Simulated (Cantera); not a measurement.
Input: 1 mol Si₃N₄, 0.079 mol CO₂, a varied amount of H₂, 0.1 mol H₂O, equilibrated at 46.0 mbar.

Equilibrium computed with Cantera from the NASA thermochemical tables; the gas is ideal and each condensed phase is pure. Candidate condensed phases: C, C₆H₆, C₇H₈, C₈H₁₈, H₂O, Si, SiC, SiO₂, Si₂N₂O, Si₃N₄; 151 gas species. Mutual solubility and eutectic melting of coexisting phases are not modelled. Rates play no part.

Stable condensed phases, one row left out:

```
T in K \ n(H₂) in mol
         7.2 9.6  13  17  23  30  40  54  71
   1948    A   A   A   A   A   A   A   A   A
   1923    A   A   A   A   A   A   A   A   A
   1898    A   A   A   A   A   A   A   A   A
   1873    A   A   A   A   A   A   A   A   A
   1848    A   A   A   A   A   A   A   A   A
   1823    B   B   A   A   A   A   A   A   A
   1798    C   B   B   A   A   A   A   A   A
   1748    C   C   C   C   B   B   B   A   A
```

A: Si + SiC; B: Si + SiC + Si₂N₂O; C: Si + SiC + Si₂N₂O + Si₃N₄.

**Question.** Give the row for 1773 K.

**Answer.** 7.2: Si + SiC + Si₂N₂O + Si₃N₄; 9.6: Si + SiC + Si₂N₂O + Si₃N₄; 13: Si + SiC + Si₂N₂O; 17: Si + SiC + Si₂N₂O; 23: Si + SiC + Si₂N₂O; 30: Si + SiC; 40: Si + SiC; 54: Si + SiC; 71: Si + SiC.
